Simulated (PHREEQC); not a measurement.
PHREEQC input (ion-association model, wateq4f.dat):

```
SOLUTION 1
  temp 59
  units mol/kgw
  pH 7 charge
  B 0.11
  Br 0.11
  C(4) 0.0062
  K 0.0254
END
```

Output (species under 1e-10 mol/kgw left out):

```
Initial solution 1.

-----------------------------Solution composition------------------------------

	Elements           Molality       Moles

	B                 1.100e-01   1.100e-01
	Br                1.100e-01   1.100e-01
	C(4)              6.200e-03   6.200e-03
	K                 2.540e-02   2.540e-02

----------------------------Description of solution----------------------------

                                       pH  =   1.163      Charge balance
                                       pe  =   4.000
                        Activity of water  =   0.994
                 Ionic strength (mol/kgw)  =   1.100e-01
                       Mass of water (kg)  =   1.000e+00
                 Total alkalinity (eq/kg)  =  -8.460e-02
                       Total CO2 (mol/kg)  =   6.200e-03
                       Temperature (°C)  =  59.00
                  Electrical balance (eq)  =   1.450e-17
 Percent error, 100*(Cat-|An|)/(Cat+|An|)  =   0.00
                               Iterations  =  10
                                  Total H  = 1.114270e+02
                                  Total O  = 5.584862e+01

----------------------------Distribution of species----------------------------

                                               Log       Log       Log    mole V
   Species          Molality    Activity  Molality  Activity     Gamma  cm³/mol

   H+              8.460e-02   6.870e-02    -1.073    -1.163    -0.090      0.00
   H2O             5.551e+01   9.943e-01     1.744    -0.002     0.000     18.31
B             1.100e-01
   H3BO3           1.100e-01   1.128e-01    -0.959    -0.948     0.011     (0)
   H2BO3-          2.285e-09   1.650e-09    -8.641    -8.783    -0.141     (0)
Br            1.100e-01
   Br-             1.100e-01   8.389e-02    -0.959    -1.076    -0.118     (0)
C(4)          6.200e-03
   CO2             6.200e-03   6.359e-03    -2.208    -2.197     0.011     (0)
   HCO3-           6.134e-08   4.729e-08    -7.212    -7.325    -0.113     (0)
K             2.540e-02
   K+              2.540e-02   1.889e-02    -1.595    -1.724    -0.129     (0)

------------------------------Saturation indices-------------------------------

  Phase               SI** log IAP   log K(332 K,   1 atm)

  CO2(g)           -0.42     -2.20   -1.78  CO2
  H2(g)           -10.33    -13.61   -3.28  H2
  H2O(g)           -0.72     -0.00    0.72  H2O
  O2(g)           -52.26    -55.32   -3.06  O2

**For a gas, SI = log10(fugacity). Fugacity = pressure * phi / 1 atm.
  For ideal gases, phi = 1.
```

This is a speciation only: nothing precipitates in the calculation. Species that the database lacks are ignored. Away from 25 °C the constants follow the database's enthalpies or fits; those with neither stay at their 25 °C values. Rows of some solids may be left out of the saturation table. The pe isn't typed and stays at its default of 4, so the indices of metals, sulfur and redox gases mean little. Solids whose constants lack an enthalpy keep their 25 °C log K in the table.
